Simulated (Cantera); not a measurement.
Charge: 1 mol CCl₄, 0.22 mol HCl, equilibrated at 2400 K and 100 Torr.

Cantera equilibrium calculation (NASA polynomials, part measured and part estimated; ideal gas, pure solids and liquids). Candidate condensed phases: C, C₆H₆, C₇H₈, C₈H₁₈; 91 gas species. Kinetics and transport are ignored.

Base state: Cl 0.930, HCl 0.0529, Cl₂ 0.0165, C₂Cl₂ 8.95e-5, H 7.70e-5, CCl₂ 1.10e-5 (mole fractions); condensed: C(graphite).

**Question.** What changes in the equilibrium state with this change: CCl₄ replaced by CH₃F?

**Answer.** 
```csv
species,before,after
HF,0,0.443
H₂,3.12e-6,0.428
HCl,0.0529,0.0930
Cl,0.930,0.00442
Cl₂,0.0165,3.71e-7
H,7.70e-5,0.0285
C₂H₂ (acetylene),2.18e-8,0.00298
F,0,4.70e-5
C₂Cl₂,8.95e-5,2.02e-9
CCl₂,1.10e-5,<1e-9
"C(graphite), mol",0.999,0.986
```
